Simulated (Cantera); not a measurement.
A closed system holds: 1 mol CHF₃, 0.01 mol F₂, 0.35 mol H₂, equilibrated at 1048 K and 0.0160 bar.

These are equilibrium values from Cantera (NASA tables, ideal gas, pure condensed phases), not measurements of a reactor. Candidate condensed phases: C, C₆H₆, C₇H₈, C₈H₁₈; 95 gas species. Gases not in the tables: C₂F₆ and larger saturated fluorocarbons. Equilibrium is a limit: real reactors are often held back by kinetics, nucleation or transport.

Base state: HF 0.837, CF₄ 0.163 (mole fractions); condensed: C(graphite).

### Question
What changes in the equilibrium state with this change: CHF₃ replaced by CF₄?

### Answer
| species | before | after |
|---|---|---|
| CF₄ | 0.163 | 0.542 |
| HF | 0.837 | 0.458 |
| C(graphite), mol | 0.670 | 0.170 |

### Question
What changes in the equilibrium state with this change: temperature from 1048 K to 2075 K?

### Answer
```tsv
species	before	after
HF	0.837	0.795
CF₄	0.163	0.118
CF₂	8.17e-9	0.0549
F	<1e-9	0.0293
CF₃	8.60e-9	0.00267
CF	<1e-9	0.000194
C(graphite), mol	0.670	0.625
```
